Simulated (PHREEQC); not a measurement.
Solution (25 °C): 0.0053 mol/kgw HF, 0.0072 mol/kgw H2SiF6, 0.041 mol/kgw H3PO4 and 0.00018 mol/kgw HNO3. It is in equilibrium with CO2 at log p = -2 (atm). Otherwise closed; pH follows from the charge balance.

All values are PHREEQC results (ion-association model, phreeqc.dat), not measurements.

```
Item                       Value
----------------  --------------
pH                          1.66
ionic strength    0.0323 mol/kgw
total alkalinity    -89.7 meq/kg
```

```csv
species,molality,activity,log γ
H3PO4,0.0301,0.0303,0.003
H+,0.0253,0.0221,-0.060
H2PO4-,0.0109,0.00932,-0.070
SiF6-2,0.00700,0.00364,-0.283
HF,0.00629,0.00633,0.003
CO2,0.000338,0.000340,0.003
```

This is a speciation only: nothing precipitates in the calculation. Examples of supersaturated solids here: Quartz (slow to form). Others may be too. Species that the database lacks are ignored. SiF6-2 is the database's only silicon fluoride.
